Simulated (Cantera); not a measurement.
Source: NASA polynomial tables (part measured, part estimated), evaluated in Cantera. Values are per mole of reaction as written; species without (g) are pure solids or liquids, kept so even where they would boil at 1 bar.

**Question.** Between 300 and 848 K, where is each reaction favourable under standard conditions?
- 4 NO2(g) + 3 Zr ⇌ 3 ZrO2(g) + 2 N2O(g)

**Answer.** 
- 4 NO2(g) + 3 Zr ⇌ 3 ZrO2(g) + 2 N2O(g): ΔG° is -887 kJ at 300 K and -985 kJ at 848 K; it stays negative (K > 1). ΔH° is -838 kJ and ΔS° 174 J/K at 848 K.
